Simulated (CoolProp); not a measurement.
A single-stage vapour-compression cycle with R1123: evaporating at 234.15 K (dew point), condensing at 294.15 K (bubble point), superheat 5 K, subcooling 2 K, compressor efficiency 0.9, no pressure losses. Each further row changes one setting.

The numbers come from the reference Helmholtz-energy equation of state, Akasaka 2020 in CoolProp.

```
case                              cooling COP  pressure ratio  discharge temperature (K)  refrigerating effect (kJ/kg)  volumetric capacity (kJ/m³)
--------------------------------  -----------  --------------  -------------------------  ----------------------------  ---------------------------
as stated                                2.46            6.82                      322.7                           129                         1610
evaporating temperature 239.15 K         2.82            5.58                        ___                           131                          ___
condensing temperature 289.15 K          2.81            5.99                      316.3                           137                         1710
subcooling 7 K                           2.61            6.82                      322.7                           137                         1710
superheat 15 K                            ___            6.82                      332.8                           137                         1620
compressor efficiency 0.8                 ___            6.82                      328.7                           129                         1610
```

Problem. Fill in the missing entries.

Solution. 
- evaporating temperature 239.15 K, discharge temperature (K): 319.9
- evaporating temperature 239.15 K, volumetric capacity (kJ/m³): 1980
- superheat 15 K, cooling COP: 2.48
- compressor efficiency 0.8, cooling COP: 2.19
